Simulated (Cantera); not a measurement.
Source: NASA polynomial tables (part measured, part estimated), evaluated in Cantera. Values are per mole of reaction as written; species without (g) are pure solids or liquids, kept so even where they would boil at 1 bar.

**Question.** Between 300 and 673 K, where is each reaction favourable under standard conditions?
- 4 H(g) + LiCl + Li₃N = NH₄Cl + 4 Li(g)

**Answer.** 
- 4 H(g) + LiCl + Li₃N = NH₄Cl + 4 Li(g): ΔG° is 3 kJ at 300 K and -18 kJ at 673 K; it changes sign between 300 and 573 K. ΔH° is 9 kJ and ΔS° 40 J/K at 673 K.
